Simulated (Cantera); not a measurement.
What does this Cantera script print?

```python
import numpy as np
import cantera as ct

gas_names = """
    C CCL CCL2 CCL3 CCL4 CH CHCL CHCL3 CH2 CH2CL2 CH3 CH3CL CH4 C2 C2CL2 C2CL4 C2CL6 C2H C2HCL
    C2H2,acetylene C2H2,vinylidene C2H3,vinyl C2H4 C2H5 C2H6 C3 C3H3,propargyl C3H4,allene C3H4,propyne
    C3H4,cyclo- C3H5,allyl C3H6,propylene C3H6,cyclo- C3H7,n-propyl C3H7,i-propyl C3H8 C4 C4H2
    C4H4,1,3-cyclo- C4H6,butadiene C4H6,2-butyne C4H6,cyclo- C4H8,1-butene C4H8,cis2-buten
    C4H8,tr2-butene C4H8,isobutene C4H8,cyclo- C4H9,n-butyl C4H9,i-butyl C4H9,s-butyl C4H9,t-butyl
    C4H10,isobutane C4H10,n-butane C5 C5H6,1,3cyclo- C5H8,cyclo- C5H10,1-pentene C5H10,cyclo-
    C5H11,pentyl C5H11,t-pentyl C5H12,n-pentane C5H12,i-pentane CH3C(CH3)2CH3 C6H2 C6H5,phenyl C6H6
    C6H10,cyclo- C6H12,1-hexene C6H12,cyclo- C6H13,n-hexyl C7H7,benzyl C7H8 C7H14,1-heptene
    C7H15,n-heptyl C7H16,n-heptane C8H8,styrene C8H10,ethylbenz C8H16,1-octene C8H17,n-octyl
    C8H18,isooctane C8H18,n-octane C9H19,n-nonyl C10H8,naphthale C10H21,n-decyl C12H9,o-bipheny
    C12H10,bipheny CL CL2 H HCL H2 Si SiC SiC2 SiC4H12 SiCL SiCL2 SiCL3 SiCL4 SiH SiHCL3 SiH2 SiH2CL2
    SiH3 SiH3CL SiH4 Si2 Si2C Si3
""".split()
cond_names = """
    C(gr) C6H6(L) C7H8(L) C8H18(L),n-octa Si(cr) Si(L) SiC(b)
""".split()


def load(file, names, dense=False):
    # The tables refer to 1 bar. Condensed volumes are neglected.
    table = {s.name: s for s in ct.Species.list_from_file(file)}
    out = []
    for n in names:
        d = dict(table[n].input_data)
        d["thermo"] = dict(d["thermo"], **{"reference-pressure": 1e5})
        if dense:
            d["equation-of-state"] = {"model": "constant-volume", "density": "1e6 g/cm^3"}
        out.append(ct.Species.from_dict(d))
    return out


gas = ct.Solution(thermo="ideal-gas", species=load("nasa_gas.yaml", gas_names))
cond = {s.name: ct.Solution(thermo="fixed-stoichiometry", species=[s], name=s.name)
        for s in load("nasa_condensed.yaml", cond_names, dense=True)}
atoms = {
    'CH3SiCl3': {'C': 1, 'H': 3, 'Si': 1, 'CL': 3},
    'C2H2': {'C': 2, 'H': 2},
    'H2': {'H': 2},
}
top_T = {'C(gr)': 4500, 'SiC(b)': 3050}  # K; cautious upper limits of use, not melting points


def equilibrate(T, P, feed):
    n = {}
    for name, mol in feed.items():
        for a, k in atoms[name].items():
            n[a] = n.get(a, 0.0) + k * mol
    gas.TPX = T, P, n
    mass = sum(n.values()) * gas.mean_molecular_weight
    gas.equilibrate("TP")
    valid = [c for c in cond.values() if c.min_temp <= T <= top_T.get(c.name, c.max_temp)]
    mix = ct.Mixture([(gas, mass / gas.mean_molecular_weight)] + [(c, 0.0) for c in valid])
    mix.T, mix.P = T, P
    mix.equilibrate("TP", solver="vcs", rtol=1e-11, max_steps=5000)
    return mix


results = []
feed = {'CH3SiCl3': 1, 'C2H2': 0.0076, 'H2': 57}  # mol
T = 1475  # K
for P in [100, 220, 460, 1000, 2200, 4600, 10000, 22000, 46000, 100000]:
    mix = equilibrate(T, P, feed)
    results.append((T, P, feed, dict(zip(mix.species_names, mix.species_moles))))
    x = sorted(zip(gas.X, gas.species_names), reverse=True)
    print(f"T = {T:g} K  P = {P:g} Pa  gas = {mix.phase_moles(0):.4g} mol")
    print("   x: " + "  ".join(f"{s} {v:.3e}" for v, s in x if v > 1e-05))
    print("   condensed (mol): " + ("  ".join(f"{mix.phase(i).name} {mix.phase_moles(i):.4g}"
          for i in range(1, mix.n_phases) if mix.phase_moles(i) > 1e-12) or "none"))
```

It prints:

```
T = 1475 K  P = 100 Pa  gas = 60.02 mol
   x: H2 9.497e-01  HCL 4.986e-02  H 3.997e-04  SiCL2 5.438e-05  CL 1.700e-05
   condensed (mol): C(gr) 0.01757  SiC(b) 0.9967
T = 1475 K  P = 220 Pa  gas = 60.02 mol
   x: H2 9.498e-01  HCL 4.987e-02  H 2.695e-04  SiCL2 5.439e-05  CL 1.146e-05
   condensed (mol): C(gr) 0.01738  SiC(b) 0.9967
T = 1475 K  P = 460 Pa  gas = 60.01 mol
   x: H2 9.499e-01  HCL 4.987e-02  H 1.864e-04  SiCL2 5.440e-05  CH4 1.206e-05
   condensed (mol): C(gr) 0.01702  SiC(b) 0.9967
T = 1475 K  P = 1000 Pa  gas = 60.01 mol
   x: H2 9.499e-01  HCL 4.987e-02  H 1.264e-04  SiCL2 5.441e-05  CH4 2.623e-05
   condensed (mol): C(gr) 0.01618  SiC(b) 0.9967
T = 1475 K  P = 2200 Pa  gas = 60.01 mol
   x: H2 9.499e-01  HCL 4.988e-02  H 8.522e-05  CH4 5.770e-05  SiCL2 5.441e-05
   condensed (mol): C(gr) 0.01432  SiC(b) 0.9966
T = 1475 K  P = 4600 Pa  gas = 60 mol
   x: H2 9.499e-01  HCL 4.988e-02  CH4 1.206e-04  H 5.894e-05  SiCL2 5.442e-05
   condensed (mol): C(gr) 0.01059  SiC(b) 0.9966
T = 1475 K  P = 10000 Pa  gas = 59.99 mol
   x: H2 9.497e-01  HCL 4.988e-02  CH4 2.622e-04  SiCL2 5.443e-05  H 3.997e-05
   condensed (mol): C(gr) 0.002175  SiC(b) 0.9965
T = 1475 K  P = 22000 Pa  gas = 59.99 mol
   x: H2 9.497e-01  HCL 4.980e-02  CH4 3.492e-04  SiCL2 8.961e-05  H 2.695e-05
   condensed (mol): SiC(b) 0.9939
T = 1475 K  P = 46000 Pa  gas = 59.98 mol
   x: H2 9.497e-01  HCL 4.962e-02  CH4 4.338e-04  SiCL2 1.497e-04  H 1.864e-05  SiCL3 1.517e-05
   condensed (mol): SiC(b) 0.9891
T = 1475 K  P = 100000 Pa  gas = 59.97 mol
   x: H2 9.498e-01  HCL 4.926e-02  CH4 5.857e-04  SiCL2 2.376e-04  SiCL3 3.524e-05  SiHCL3 3.244e-05  SiCL4 1.778e-05  H 1.264e-05
   condensed (mol): SiC(b) 0.98
```

Cantera equilibrium calculation (NASA polynomials, part measured and part estimated; ideal gas, pure solids and liquids). The feed counts by its element totals alone. The tables' values for SiCl3 are old estimates; treat these amounts as uncertain.
